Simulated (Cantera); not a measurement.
Standard-state values (1 bar) from the NASA 1993 polynomials, evaluated with Cantera. Values are per mole of reaction as written; species without (g) are pure solids or liquids, kept so even where they would boil at 1 bar.

**Question.** Between 748 and 998 K, where is each reaction favourable under standard conditions?
- H₂O₂(g) + 2 K → 2 KOH(g)

**Answer.** 
- H₂O₂(g) + 2 K → 2 KOH(g): ΔG° is -403 kJ at 748 K and -424 kJ at 998 K; it stays negative (K > 1). ΔH° is -340 kJ and ΔS° 84 J/K at 998 K.
